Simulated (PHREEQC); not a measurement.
PHREEQC input (Pitzer model, pitzer.dat):

```
SOLUTION 1
  temp 73
  units mmol/kgw
  pH 7 charge
  Na 111
  C(4) 47.73
END
```

Output:

```
Initial solution 1.

-----------------------------Solution composition------------------------------

	Elements           Molality       Moles

	C(4)              4.773e-02   4.773e-02
	Na                1.110e-01   1.110e-01

----------------------------Description of solution----------------------------

                                       pH  =  10.861      Charge balance
                                       pe  =   4.000
    Specific Conductance (µS/cm,  73°C)  = 26167
                        Density (g/cm³)  =   0.98165
                               Volume (L)  =   1.02453
                        Activity of water  =   0.997
                 Ionic strength (mol/kgw)  =   1.557e-01
                       Mass of water (kg)  =   1.000e+00
                 Total alkalinity (eq/kg)  =   1.110e-01
                       Total CO2 (mol/kg)  =   4.773e-02
                       Temperature (°C)  =  73.00
                  Electrical balance (eq)  =  -1.648e-12
 Percent error, 100*(Cat-|An|)/(Cat+|An|)  =  -0.00
                               Iterations  =  14
                         Gamma iterations  =   3
                      Osmotic coefficient  =   0.84630
                         Density of water  =   0.97602
                                  Total H  = 1.110341e+02
                                  Total O  = 5.566801e+01

----------------------------Distribution of species----------------------------

                                                    MacInnes  MacInnes
                                MacInnes       Log       Log       Log    mole V
   Species          Molality    Activity  Molality  Activity     Gamma  cm³/mol

   OH-             1.860e-02   1.353e-02    -1.731    -1.869    -0.138     -3.64
   H+              2.139e-11   1.377e-11   -10.670   -10.861    -0.191      0.00
   H2O             5.551e+01   9.973e-01     1.744    -0.001     0.000     18.46
C(4)          4.773e-02
   CO3-2           4.467e-02   1.220e-02    -1.350    -1.914    -0.564     -2.15
   HCO3-           3.058e-03   2.299e-03    -2.515    -2.638    -0.124     26.42
   CO2             6.298e-08   6.417e-08    -7.201    -7.193     0.008     36.95
Na            1.110e-01
   Na+             1.110e-01   7.866e-02    -0.955    -1.104    -0.150      0.42

------------------------------Saturation indices-------------------------------

  Phase               SI** log IAP   log K(346 K,   1 atm)

  CO2(g)           -5.33     -7.19   -1.86  CO2
  H2O(g)           -0.46     -0.00    0.46  H2O
  Nahcolite        -3.14    -13.88  -10.74  NaHCO3
  Natron           -3.31     -4.13   -0.82  Na2CO3:10H2O
  Trona            -6.62    -18.00  -11.38  Na3H(CO3)2:2H2O

**For a gas, SI = log10(fugacity). Fugacity = pressure * phi / 1 atm.
  For ideal gases, phi = 1.
```

This is a speciation only: nothing precipitates in the calculation. At this temperature some constants are extrapolated from 25 °C, and those without enthalpy data are left unchanged. Rows of some solids may be left out of the saturation table. The pe isn't typed and stays at its default of 4, so the indices of metals, sulfur and redox gases mean little. Solids whose constants lack an enthalpy keep their 25 °C log K in the table.
